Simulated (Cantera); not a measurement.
## Reactions in the system H-N-O-V

Cantera with NASA thermochemical tables; ideal gases at 1 bar, condensed phases pure. Values are per mole of reaction as written; species without (g) are pure solids or liquids, kept so even where they would boil at 1 bar. VN, VO: taken at fixed stoichiometry.

4 VO + 2 NH₃(g) = 2 VN + 3 H₂(g) + V₂O₄

```
T (K)  ΔH° (kJ)  ΔS° (J/K)  ΔG° (kJ)  log10 K       condensed phases
-----  --------  ---------  --------  -------  ---------------------
300       -42.4       28.5     -51.0     8.88  VO(s), VN(s), V₂O₄(s)
1048      -17.4       85.7    -107.2     5.34  VO(s), VN(s), V₂O₄(s)
1248      -18.0       85.2    -124.3     5.20  VO(s), VN(s), V₂O₄(s)
1448      -20.4       83.4    -141.2     5.09  VO(s), VN(s), V₂O₄(s)
1648      -24.4       80.8    -157.6     5.00  VO(s), VN(s), V₂O₄(s)
1848       83.2      139.9    -175.4     4.96  VO(s), VN(s), V₂O₄(l)
2048       83.0      139.9    -203.4     5.19  VO(s), VN(s), V₂O₄(l)
```

2 N(g) + VO₂(g) = 2 NO(g) + V

| T (K) | ΔH° (kJ) | ΔS° (J/K) | ΔG° (kJ) | log10 K |
|---|---|---|---|---|
| 300 | -530.2 | -121.5 | -493.8 | 85.97 |
| 1048 | -531.8 | -124.5 | -401.3 | 20.00 |
| 1248 | -531.2 | -124.0 | -376.5 | 15.76 |
| 1448 | -530.2 | -123.2 | -351.8 | 12.69 |
| 1648 | -528.5 | -122.1 | -327.2 | 10.37 |
| 1848 | -526.2 | -120.8 | -302.9 | 8.56 |
| 2048 | -523.4 | -119.4 | -278.9 | 7.11 |
